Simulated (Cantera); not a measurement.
Adiabatic ignition

An adiabatic, constant-pressure homogeneous reactor starts with 6.54 % C₂H₄, 19.6 % O₂, 73.9 % N₂, equivalence ratio 1.0, at 1525 K and 101000 Pa.

Model: GRI-Mech 3.0 (53 species, 325 reactions), integrated in Cantera. GRI-Mech 3.0 was tuned for natural gas; its chemistry of ethylene as a main component is partial and can be far from experiment.

```csv
t (s),T (K),x C₂H₄,x O₂,x NO,x C₂H₆,x C₂H₂,x N₂O,x NO₂
1.00e-6,1525,0.0654,0.196,<1e-12,<1e-12,9.98e-7,<1e-12,<1e-12
3.23e-6,1525,0.0654,0.196,<1e-12,<1e-12,3.23e-6,<1e-12,<1e-12
1.04e-5,1525,0.0653,0.196,<1e-12,5.21e-11,1.08e-5,3.48e-12,<1e-12
3.37e-5,2453,9.35e-8,0.0518,2.85e-5,1.17e-11,3.50e-6,1.22e-7,3.91e-9
0.000109,2633,<1e-12,0.0336,0.000477,<1e-12,<1e-12,2.32e-7,7.55e-8
0.000352,2805,<1e-12,0.0294,0.00270,<1e-12,<1e-12,4.89e-7,6.22e-7
0.00114,2825,<1e-12,0.0267,0.00840,<1e-12,<1e-12,5.95e-7,1.98e-6
0.00367,2820,<1e-12,0.0253,0.0122,<1e-12,<1e-12,6.49e-7,2.81e-6
0.0119,2820,<1e-12,0.0252,0.0123,<1e-12,<1e-12,6.51e-7,2.84e-6
0.0383,2820,<1e-12,0.0252,0.0123,<1e-12,<1e-12,6.51e-7,2.84e-6
0.124,2820,<1e-12,0.0252,0.0123,<1e-12,<1e-12,6.51e-7,2.84e-6
0.400,2820,<1e-12,0.0252,0.0123,<1e-12,<1e-12,6.51e-7,2.84e-6
```
x: mole fraction; the columns are a selection and need not sum to one.

- time of steepest temperature rise: 31.2 µs
- temperature at 0.400 s: 2820 K
- equilibrium temperature: 2820 K
- x(C₂H₄) at 0.400 s: <1e-12 (gas-phase equilibrium <1e-12)
- x(O₂) at 0.400 s: 0.0252 (gas-phase equilibrium 0.0252)
- x(NO) at 0.400 s: 0.0123 (gas-phase equilibrium 0.0123)
